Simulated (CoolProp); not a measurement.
A single-stage vapour-compression cycle with R1234yf: evaporating at 214.15 K (dew point), condensing at 257.15 K (bubble point), superheat 0 K, subcooling 5 K, compressor efficiency 0.8, no pressure losses. Each further row changes one setting.

Model: reference Helmholtz-energy equation of state, Lemmon 2022, in CoolProp.

```tsv
case	cooling COP	pressure ratio	discharge temperature (K)	refrigerating effect (kJ/kg)	volumetric capacity (kJ/m³)
as stated	?	7.91	273.4	150	218
evaporating temperature 219.15 K	?	5.92	270.5	154	293
condensing temperature 252.15 K	?	?	267.4	156	227
subcooling 10 K	3.61	7.91	273.4	156	227
superheat 10 K	3.47	7.91	284.0	158	218
compressor efficiency 0.7	3.03	7.91	280.4	150	218
```

**Question.** Some entries are withheld; supply them.

**Answer.** 
- as stated, cooling COP: 3.46
- evaporating temperature 219.15 K, cooling COP: 4.10
- condensing temperature 252.15 K, cooling COP: 4.02
- condensing temperature 252.15 K, pressure ratio: 6.48
